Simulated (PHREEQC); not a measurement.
Dissolve 83 mmol/kgw FeSO4, 72 mmol/kgw CuCl2, 12 mmol/kgw NaH2PO4 and 0.091 mmol/kgw Na2SO4 at 5 °C. Closed to the air; pH follows from the charge balance.

Computed with PHREEQC (ion-association model, wateq4f.dat).

Q: Give the saturation index SI = log(IAP/K) of Melanterite (FeSO4:7H2O), Mirabilite (Na2SO4:10H2O), Atacamite (Cu2(OH)3Cl), Cu(OH)2 (Cu(OH)2), before anything precipitates. Which could form?

A: Melanterite -1.35; Mirabilite -4.04; Atacamite +0.16; Cu(OH)2 -2.48. Supersaturated: Atacamite. (pH 4.42.)

H3PO4, which wateq4f.dat lacks, is added to it with the constant of phreeqc.dat. At this temperature some constants are extrapolated from 25 °C, and those without enthalpy data are left unchanged. The database has no phosphate complexes of Cu.
